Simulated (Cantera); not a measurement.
**Reactions in the system Cs-H-N-O**

Cantera with NASA thermochemical tables; ideal gases at 1 bar, condensed phases pure. Values are per mole of reaction as written; species without (g) are pure solids or liquids, kept so even where they would boil at 1 bar.

2 H₂(g) + 4 Cs(g) + 2 NO₂(g) = N₂(g) + 4 CsOH

| T (K) | ΔH° (kJ) | ΔS° (J/K) | ΔG° (kJ) | log10 K | condensed phases |
|---|---|---|---|---|---|
| 300 | -2041.1 | -857.0 | -1784.0 | 310.62 | CsOH(s) |
| 1173 | -1894.2 | -610.3 | -1178.3 | 52.47 | CsOH(l) |
| 1198 | -1891.5 | -608.0 | -1163.1 | 50.71 | CsOH(l) |
| 1223 | -1888.8 | -605.8 | -1148.0 | 49.03 | CsOH(l) |
| 1248 | -1886.2 | -603.6 | -1132.8 | 47.41 | CsOH(l) |
| 1273 | -1883.5 | -601.5 | -1117.8 | 45.86 | CsOH(l) |
